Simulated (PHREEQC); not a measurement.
PHREEQC input (ion-association model, wateq4f.dat):

```
SOLUTION 1
  temp 20
  units mol/kgw
  pH 7 charge
  F 0.20084
  N(-3) 0.10028
  Si 0.00014
  Cl 0.083
END
```

Output (species under 1e-08 mol/kgw left out):

```
Initial solution 1.

-----------------------------Solution composition------------------------------

	Elements           Molality       Moles

	Cl                8.300e-02   8.300e-02
	F                 2.008e-01   2.008e-01
	N(-3)             1.003e-01   1.003e-01
	Si                1.400e-04   1.400e-04

----------------------------Description of solution----------------------------

                                       pH  =   2.235      Charge balance
                                       pe  =   4.000
                        Activity of water  =   0.994
                 Ionic strength (mol/kgw)  =   1.075e-01
                       Mass of water (kg)  =   1.000e+00
                 Total alkalinity (eq/kg)  =  -1.836e-01
                       Temperature (°C)  =  20.00
                  Electrical balance (eq)  =   3.048e-14
 Percent error, 100*(Cat-|An|)/(Cat+|An|)  =   0.00
                               Iterations  =  10
                                  Total H  = 1.115966e+02
                                  Total O  = 5.550622e+01

----------------------------Distribution of species----------------------------

                                               Log       Log       Log    mole V
   Species          Molality    Activity  Molality  Activity     Gamma  cm³/mol

   H+              7.060e-03   5.814e-03    -2.151    -2.235    -0.084      0.00
   H2O             5.551e+01   9.940e-01     1.744    -0.003     0.000     18.05
Cl            8.300e-02
   Cl-             8.300e-02   6.312e-02    -1.081    -1.200    -0.119     (0)
F             2.008e-01
   HF              1.024e-01   1.049e-01    -0.990    -0.979     0.011     (0)
   H2F2            3.344e-02   3.428e-02    -1.476    -1.465     0.011     (0)
   F-              1.736e-02   1.315e-02    -1.760    -1.881    -0.120     (0)
   HF2-            6.701e-03   5.078e-03    -2.174    -2.294    -0.120     (0)
   SiF6-2          1.400e-04   5.184e-05    -3.854    -4.285    -0.431     (0)
N(-3)         1.003e-01
   NH4+            1.003e-01   7.810e-02    -0.999    -1.107    -0.109     (0)
Si            1.400e-04
   SiF6-2          1.400e-04   5.184e-05    -3.854    -4.285    -0.431     (0)

------------------------------Saturation indices-------------------------------

  Phase               SI** log IAP   log K(293 K,   1 atm)

  Chalcedony      -10.84    -14.45   -3.61  SiO2
  Cristobalite    -10.79    -14.45   -3.66  SiO2
  H2(g)           -12.47    -15.60   -3.13  H2
  H2O(g)           -1.64     -0.00    1.64  H2O
  NH3(g)          -10.14     -8.27    1.87  NH3
  O2(g)           -59.97    -62.83   -2.85  O2
  Quartz          -10.39    -14.45   -4.06  SiO2
  Silicagel       -11.37    -14.45   -3.07  SiO2
  SiO2(a)         -11.69    -14.45   -2.75  SiO2

**For a gas, SI = log10(fugacity). Fugacity = pressure * phi / 1 atm.
  For ideal gases, phi = 1.
```

This is a speciation only: nothing precipitates in the calculation. Complexes and solids missing from the database can't appear. wateq4f.dat counts part of the HF as a dimer, H2F2, which phreeqc.dat doesn't know; its constant is uncertain. SiF6-2 is the database's only silicon fluoride. Rows of some solids may be left out of the saturation table. The pe isn't typed and stays at its default of 4, so the indices of metals, sulfur and redox gases mean little.
